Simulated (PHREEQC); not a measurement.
Part of a PHREEQC output (ion-association model, phreeqc.dat) (species under 1e-09 mol/kgw left out):

```
Initial solution 1.

-----------------------------Solution composition------------------------------

	Elements           Molality       Moles

	C(4)              1.800e-02   1.800e-02
	Cl                7.300e-04   7.300e-04
	F                 4.044e-02   4.044e-02
	K                 1.800e-02   1.800e-02
	Na                1.100e-03   1.100e-03
	Si                5.700e-05   5.700e-05

----------------------------Description of solution----------------------------

                                       pH  =   3.219      Charge balance
                                       pe  =   4.000
    Specific Conductance (µS/cm,  45°C)  = 3561
                        Density (g/cm³)  =   0.99145
                               Volume (L)  =   1.01099
                        Activity of water  =   0.999
                 Ionic strength (mol/kgw)  =   1.983e-02
                       Mass of water (kg)  =   1.000e+00
                 Total alkalinity (eq/kg)  =  -2.207e-02
                       Total CO2 (mol/kg)  =   1.800e-02
                       Temperature (°C)  =  45.00
                  Electrical balance (eq)  =  -1.335e-14
 Percent error, 100*(Cat-|An|)/(Cat+|An|)  =  -0.00
                               Iterations  =   9
                                  Total H  = 1.110343e+02
                                  Total O  = 5.554223e+01

----------------------------Distribution of species----------------------------

                                               Log       Log       Log    mole V
   Species          Molality    Activity  Molality  Activity     Gamma  cm³/mol

   H+              6.810e-04   6.035e-04    -3.167    -3.219    -0.052      0.00
   H2O             5.551e+01   9.987e-01     1.744    -0.001     0.000     18.19
C(4)          1.800e-02
   CO2             1.796e-02   1.804e-02    -1.746    -1.744     0.002     35.41
   HCO3-           1.759e-05   1.533e-05    -4.755    -4.814    -0.060     25.76
   (CO2)2          1.072e-05   1.077e-05    -4.970    -4.968     0.002     70.81
   NaHCO3          7.324e-09   7.358e-09    -8.135    -8.133     0.002      1.80
Cl            7.300e-04
   Cl-             7.300e-04   6.309e-04    -3.137    -3.200    -0.063     18.40
F             4.044e-02
   HF              1.971e-02   1.980e-02    -1.705    -1.703     0.002     13.21
   F-              1.744e-02   1.505e-02    -1.758    -1.822    -0.064     -1.29
   HF2-            1.471e-03   1.275e-03    -2.832    -2.895    -0.062     22.70
   SiF6-2          5.700e-05   3.268e-05    -4.244    -4.486    -0.242     43.62
   NaF             8.179e-06   8.216e-06    -5.087    -5.085     0.002      7.85
K             1.800e-02
   K+              1.800e-02   1.554e-02    -1.745    -1.808    -0.064      9.60
Na            1.100e-03
   Na+             1.092e-03   9.488e-04    -2.962    -3.023    -0.061     -0.52
   NaF             8.179e-06   8.216e-06    -5.087    -5.085     0.002      7.85
   NaHCO3          7.324e-09   7.358e-09    -8.135    -8.133     0.002      1.80
Si            5.700e-05
   SiF6-2          5.700e-05   3.268e-05    -4.244    -4.486    -0.242     43.62

------------------------------Saturation indices-------------------------------

  Phase               SI** log IAP   log K(318 K,   1 atm)

  Chalcedony       -6.77    -10.11   -3.33  SiO2
  CO2(g)           -0.07     -1.74   -1.67  CO2
  H2(g)           -14.54    -17.67   -3.13  H2
  H2O(g)           -1.03     -0.00    1.03  H2O
  Halite           -7.81     -6.22    1.59  NaCl
  O2(g)           -47.98    -50.99   -3.01  O2
  Quartz           -6.40    -10.11   -3.70  SiO2
  SiO2(a)          -7.55    -10.11   -2.56  SiO2
  Sylvite          -6.00     -5.01    0.99  KCl

**For a gas, SI = log10(fugacity). Fugacity = pressure * phi / 1 atm.
  For ideal gases, phi = 1.
```

What share of the F does its main species hold, and what mean charge does dissolved F carry?

HF holds 49 % of the F; over all its species the charge per F is -0.47.

This is a speciation only: nothing precipitates in the calculation. Away from 25 °C the constants follow the database's enthalpies or fits; those with neither stay at their 25 °C values. SiF6-2 is the database's only silicon fluoride. Rows of some solids may be left out of the saturation table. The pe isn't typed and stays at its default of 4, so the indices of metals, sulfur and redox gases mean little. The printed conductance leaves out ions that have no diffusion coefficient in the database. Solids whose constants lack an enthalpy keep their 25 °C log K in the table.
